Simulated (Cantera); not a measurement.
Cantera with NASA thermochemical tables; ideal gases at 1 bar, condensed phases pure. Values are per mole of reaction as written; species without (g) are pure solids or liquids, kept so even where they would boil at 1 bar. NbO: taken at fixed stoichiometry.

4 NbO + 3 O2(g) = 2 Nb2O5, with ΔH° = -2120.4 kJ and ΔS° = -524.8 J/K at 300 K.

Problem. How far is the shortcut ΔG° ≈ ΔH°(300 K) − T·ΔS°(300 K) from the full temperature-dependent value at 350, 450, 550, 650, 750 K?

Solution. 
| T (K) | shortcut (kJ) | full (kJ) | difference (kJ) | difference in log10 K |
|---|---|---|---|---|
| 350 | -1936.8 | -1936.8 | 0.1 | -0.01 |
| 450 | -1884.3 | -1884.9 | 0.6 | -0.07 |
| 550 | -1831.8 | -1833.5 | 1.7 | -0.16 |
| 650 | -1779.3 | -1782.8 | 3.4 | -0.27 |
| 750 | -1726.9 | -1732.6 | 5.7 | -0.40 |
The shortcut ignores the heat-capacity change of the reaction.
